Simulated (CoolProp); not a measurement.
The fluid at 293.15 K and 0.00924 MPa is throttled through a valve to 0.00313 MPa with no heat exchange. The same conditions are run with several fluids, on thermodynamics alone (safety and materials aside).

Model: reference Helmholtz-energy equation of state of each fluid (acetone: Lemmon 2006; CH2F2 (R32): Tillner-Roth 1997; chlorine: Thol 2021; R152A: Outcalt 1996; n-hexane: Thol 2019), in CoolProp.

```csv
fluid,temperature change (K),final density (kg/m³)
acetone,-1.0,0.0750
CH2F2 (R32),-0.2,0.0669
chlorine,-0.2,0.0912
R152A,-0.2,0.0849
n-hexane,-0.3,0.111
```
